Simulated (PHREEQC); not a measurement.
H2SO4 is added in steps, without added water, to 1 kg of water holding 24 mmol/kgw TMAH, 1 mmol/kgw K2SiO3 and 1.8 mmol/kgw (CH3)4NCl, at 20 °C. O2 is buffered at 0.21 atm. The system is closed to CO2. Solids allowed: Chalcedony, Sylvite. Others were left out.

Base run: PHREEQC, ion-association model, phreeqc.dat. Each further column changes one thing. The table gives H3SiO4- (mol/kgw).

```
H2SO4 added (mol)      base  0.0011 mol/kgw Na3PO4 added  K2SiO3 from 0.001 to 0.0015 mol/kgw  diluted 2-fold with water  no solid may form
-----------------  --------  ---------------------------  -----------------------------------  -------------------------  -----------------
0                  0.000810                            ?                              0.00121                   0.000449           0.000810
0.0015             0.000827                     0.000823                              0.00124                   0.000459           0.000827
0.003              0.000846                     0.000842                              0.00126                   0.000469           0.000846
0.006              0.000887                     0.000882                              0.00132                          ?           0.000887
0.0075             0.000908                     0.000903                              0.00136                   2.67e-11           0.000908
0.009              0.000930                     0.000925                              0.00139                   1.10e-11           0.000930
0.0105             0.000950                     0.000945                              0.00142                   7.05e-12           0.000950
0.0135             6.66e-11                      8.29e-5                              2.34e-7                   4.20e-12           2.74e-10
0.015              1.68e-11                     4.06e-11                             2.27e-11                   3.52e-12           6.95e-11
0.0165             9.74e-12                     1.53e-11                             1.15e-11                   3.05e-12           4.02e-11
0.018              6.89e-12                     9.43e-12                             7.71e-12                   2.69e-12           2.84e-11
0.021              4.39e-12                     5.38e-12                             4.72e-12                   2.19e-12           1.81e-11
0.0225             3.73e-12                     4.44e-12                             3.96e-12                   2.01e-12           1.54e-11
0.024              3.25e-12                     3.79e-12                                    ?                   1.86e-12           1.34e-11
```

Q: Some entries are withheld; supply them.

A: 
- 0, 0.0011 mol/kgw Na3PO4 added: 0.000805
- 0.006, diluted 2-fold with water: 0.000452
- 0.024, K2SiO3 from 0.001 to 0.0015 mol/kgw: 3.42e-12

(CH3)4N+ isn't in the database: it is added as a free cation with an ion size of 4 Å. In at least one series the solution becomes supersaturated in solids that the run did not let form, among them Chalcedony. Solids allowed in the column '0.0011 mol/kgw Na3PO4 added': Chalcedony, Halite, Sylvite.
